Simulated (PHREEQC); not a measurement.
Model water analysis in mmol/kgw, 25 °C, pH 6.74, pe 2.9: Na 20.2; K 3.34; Ca 10.5; Mg 1.63; Cl 1.46; S(6) 16.2; Alkalinity (meq/kgw) 13.6; Ba 0.02; Fe(2) 0.0977; F 0.133; B 0.31; Zn 0.00763; Br 0.114.

Cl is adjusted to close the charge balance.
Valence states are taken as typed.

Model: ion-association model, wateq4f.dat, run in PHREEQC.

Precipitation was switched off in this run.

**Question.** Order these F species by the share of F that they hold, largest first: MgF+, NaF, F-, CaF+.

**Answer.** F- (94 %), MgF+ (2.8 %), CaF+ (2.5 %), NaF (0.68 %)

**Question.** Order these C species by the share of C that they hold, largest first: NaHCO3, CaHCO3+, HCO3-, CO2, MgHCO3+.

**Answer.** HCO3- (72 %), CO2 (24 %), CaHCO3+ (2.8 %), NaHCO3 (0.52 %), MgHCO3+ (0.40 %)

The pH is 6.74 and the ionic strength 0.0589 mol/kgw. Examples of supersaturated solids here: Barite, Siderite. Others may be too. Real BF4- forms and hydrolyses slowly; the run takes it at equilibrium. Fluoro complexes past AlF4- and FeF3 are missing from the database. The database's zinc carbonate complexes are estimates, stronger than later reviews accept.
